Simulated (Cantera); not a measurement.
A freely propagating, adiabatic, planar premixed flame of C2H4 : O2 : N2 = 1 : 4.11 : 15.5 (molar parts), equivalence ratio 0.73, unburnt at 550 K and 0.987 atm; mixture-averaged transport, grid criteria slope 0.08 and curve 0.16, no radiation.

Cantera simulation using GRI-Mech 3.0 (53 species, 325 reactions); the numbers are that mechanism's predictions, not measurements. GRI-Mech 3.0 was tuned for natural gas; its chemistry of ethylene as a main component is partial and can be far from experiment. Burning velocities carry a grid error of a few per cent, more on coarse grids.

### Question
Predict: laminar burning velocity; thermal thickness; peak x(HCO); peak x(OH); peak x(C2H2).

### Answer
```json
{
  "laminar_burning_velocity": "164 cm/s",
  "thermal_thickness": "0.281 mm",
  "peak x(HCO)": "8.49e-5",
  "peak x(OH)": "0.00871",
  "peak x(C2H2)": "0.000782"
}
```
